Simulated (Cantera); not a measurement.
An adiabatic, constant-volume homogeneous reactor starts with C2H4 : O2 : N2 = 1 : 4.29 : 32.6 (molar parts), equivalence ratio 0.70, at 1198 K and 10.0 bar. Integrator tolerance rtol = 1e-08.

Computed with Cantera and GRI-Mech 3.0 (53 species, 325 reactions). GRI-Mech 3.0 was tuned for natural gas; its chemistry of ethylene as a main component is partial and can be far from experiment.

Problem. What does this change do: pressure from 10.0 bar to 7.20 bar?

Solution. 
```
quantity                                                              before                                      after
---------------------------------  -----------------------------------------  -----------------------------------------
time of steepest temperature rise                                    1.40 ms                                    1.22 ms
temperature at 3.00 s                                                 2351 K                                     2349 K
equilibrium temperature                                               2351 K                                     2349 K
x(C2H4) at 3.00 s                      <1e-12 (gas-phase equilibrium <1e-12)      <1e-12 (gas-phase equilibrium <1e-12)
x(O2) at 3.00 s                        0.0306 (gas-phase equilibrium 0.0306)      0.0306 (gas-phase equilibrium 0.0306)
x(CH2) at 3.00 s                       <1e-12 (gas-phase equilibrium <1e-12)      <1e-12 (gas-phase equilibrium <1e-12)
x(CH2CO) at 3.00 s                     <1e-12 (gas-phase equilibrium <1e-12)      <1e-12 (gas-phase equilibrium <1e-12)
x(H2) at 3.00 s                    0.000185 (gas-phase equilibrium 0.000185)  0.000215 (gas-phase equilibrium 0.000215)
```
